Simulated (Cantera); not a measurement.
A Cantera script and its output.

```python
import numpy as np
import cantera as ct

gas = ct.Solution("gri30.yaml")
gas.TPX = 450, 500000, {'C2H6': 1, 'O2': 3.5, 'N2': 13.2}
flame = ct.FreeFlame(gas, width=0.013)
flame.set_refine_criteria(ratio=3, slope=0.08, curve=0.16)
flame.transport_model = "mixture-averaged"
flame.solve(loglevel=0, auto=True)
z, T = flame.grid, flame.T
thick = (T[-1] - T[0]) / np.gradient(T, z).max()
show = ['C2H6', 'O2', 'H2', 'CH2', 'NO', 'HO2']
print(f"laminar burning velocity  {flame.velocity[0] * 100:.3f} cm/s")
print(f"burnt temperature         {T[-1]:.1f} K")
print(f"thermal thickness         {thick * 1e3:.4f} mm")
print(f"grid points               {len(z)}")
z0 = z[flame.heat_release_rate.argmax()]
print(f"{'z/mm':>9s}{'T/K':>9s}{'u/(m/s)':>9s}" + "".join(f"{s:>11s}" for s in show))
rows = []
for k in (-3, -2, -1.5, -1, -0.5, -0.25, 0, 0.25, 0.5, 1, 2, 4, 8):
    zz = z0 + k * thick
    rows.append([k * thick, np.interp(zz, z, T), np.interp(zz, z, flame.velocity),
                 *(np.interp(zz, z, flame.X[gas.species_index(s)]) for s in show)])
    print(f"{rows[-1][0] * 1e3:9.3f}{rows[-1][1]:9.1f}{rows[-1][2]:9.3f}" + "".join(f"{x:11.3e}" for x in rows[-1][3:]))
```

Output:

```
laminar burning velocity  54.740 cm/s
burnt temperature         2381.1 K
thermal thickness         0.0913 mm
grid points               142
     z/mm      T/K  u/(m/s)       C2H6         O2         H2        CH2         NO        HO2
   -0.274    450.5    0.548  5.644e-02  1.975e-01  9.521e-04  3.073e-24  2.830e-10  2.020e-07
   -0.183    453.2    0.553  5.634e-02  1.970e-01  2.399e-03  6.278e-22  2.095e-09  1.457e-06
   -0.137    463.1    0.566  5.612e-02  1.958e-01  4.093e-03  1.743e-19  9.776e-09  6.405e-06
   -0.091    528.1    0.650  5.467e-02  1.896e-01  7.366e-03  4.113e-16  8.935e-08  4.729e-05
   -0.046    931.1    1.171  3.998e-02  1.511e-01  1.255e-02  2.241e-09  2.197e-06  4.611e-04
   -0.023   1365.5    1.751  1.781e-02  1.069e-01  1.516e-02  1.611e-06  7.866e-06  5.003e-04
    0.000   1795.4    2.335  1.039e-03  5.824e-02  1.504e-02  4.305e-05  1.642e-05  1.844e-04
    0.023   1989.3    2.581  1.579e-06  3.169e-02  1.111e-02  1.538e-05  2.763e-05  3.490e-05
    0.046   2066.5    2.666  4.527e-10  2.243e-02  9.231e-03  7.390e-07  3.600e-05  1.843e-05
    0.091   2154.6    2.760  6.130e-15  1.649e-02  8.235e-03  1.863e-09  4.566e-05  1.095e-05
    0.183   2241.3    2.856  4.811e-21  1.236e-02  6.772e-03  2.065e-13  5.843e-05  5.983e-06
    0.365   2309.7    2.931 -2.122e-28  9.127e-03  5.156e-03  7.928e-16  7.664e-05  3.174e-06
    0.730   2352.6    2.977 -1.691e-28  6.914e-03  4.035e-03  2.162e-16  1.025e-04  1.905e-06
```

Detailed kinetics in Cantera: GRI-Mech 3.0 (53 species, 325 reactions). Burning velocities carry a grid error of a few per cent, more on coarse grids.
